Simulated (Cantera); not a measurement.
Thermodynamics of fluorocarbon and chlorocarbon gases, feed CCl₄ + H₂

A closed system holds: 1 mol CCl₄, 0.19 mol H₂, held at 1000 Pa.

Method: chemical equilibrium by Gibbs-energy minimisation in Cantera with the NASA 1993 tables (ideal gas, pure condensed phases). Candidate condensed phases: C, C₆H₆, C₇H₈, C₈H₁₈; 91 gas species. The tables' values for CCl are old estimates; treat these amounts as uncertain. Equilibrium is a limit: real reactors are often held back by kinetics, nucleation or transport.

| T (°C) | log p Cl | log p Cl₂ | log p HCl | log p H | log p C₃ | log p C | log p C₂ | log p H₂ | n C(graphite) |
|---|---|---|---|---|---|---|---|---|---|
| 1400 | -2.15 | -2.74 | -2.95 | -8.79 | <-14 | <-14 | <-14 | -9.70 | 1.000 |
| 1550 | -2.07 | -3.24 | -3.00 | -7.77 | -12.64 | -12.33 | -13.72 | -8.81 | 1.000 |
| 1700 | -2.05 | -3.75 | -3.01 | -6.83 | -10.85 | -10.77 | -11.92 | -7.92 | 1.000 |
| 1850 | -2.05 | -4.21 | -3.02 | -6.00 | -9.32 | -9.43 | -10.38 | -7.11 | 1.000 |
| 2000 | -2.04 | -4.62 | -3.02 | -5.27 | -8.00 | -8.27 | -9.05 | -6.39 | 1.000 |
| 2150 | -2.04 | -4.99 | -3.04 | -4.64 | -6.84 | -7.25 | -7.88 | -5.78 | 1.000 |
| 2300 | -2.04 | -5.31 | -3.07 | -4.11 | -5.82 | -6.36 | -6.85 | -5.29 | 0.998 |
| 2450 | -2.04 | -5.59 | -3.16 | -3.69 | -4.92 | -5.56 | -5.94 | -4.96 | 0.982 |
| 2600 | -2.05 | -5.85 | -3.33 | -3.40 | -4.12 | -4.84 | -5.12 | -4.85 | 0.887 |
| 2750 | -2.06 | -6.12 | -3.60 | -3.25 | -3.40 | -4.20 | -4.39 | -4.95 | 0.372 |
| 2900 | -2.08 | -6.36 | -3.92 | -3.18 | -3.24 | -3.78 | -4.06 | -5.19 | 0 |
log p: log10 of the partial pressure in bar; n: condensed amount in mol.

From 1400 °C to 2750 °C the condensed part is C(graphite). At 2900 °C nothing is condensed. The main C-bearing gas is C₂Cl₂ at 1400 °C and C₃ at 2900 °C.
